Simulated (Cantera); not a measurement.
Standard-state values (1 bar) from the NASA 1993 polynomials, evaluated with Cantera. Values are per mole of reaction as written; species without (g) are pure solids or liquids, kept so even where they would boil at 1 bar.

3 CaF2 + 2 N(g) = 2 NF3(g) + 3 Ca, with ΔH° = 2468.8 kJ and ΔS° = 136.5 J/K at 300 K.

How far is the shortcut ΔG° ≈ ΔH°(300 K) − T·ΔS°(300 K) from the full temperature-dependent value at 423, 473, 523, 573, 623, 673, 723, 773 K?


| T (K) | shortcut (kJ) | full (kJ) | difference (kJ) | difference in log10 K |
|---|---|---|---|---|
| 423 | 2411.1 | 2412.5 | -1.4 | 0.17 |
| 473 | 2404.3 | 2406.8 | -2.6 | 0.29 |
| 523 | 2397.4 | 2401.5 | -4.1 | 0.41 |
| 573 | 2390.6 | 2396.4 | -5.8 | 0.53 |
| 623 | 2383.8 | 2391.4 | -7.7 | 0.64 |
| 673 | 2377.0 | 2386.7 | -9.7 | 0.75 |
| 723 | 2370.1 | 2382.0 | -11.8 | 0.86 |
| 773 | 2363.3 | 2377.3 | -14.0 | 0.94 |
The shortcut ignores the heat-capacity change of the reaction.
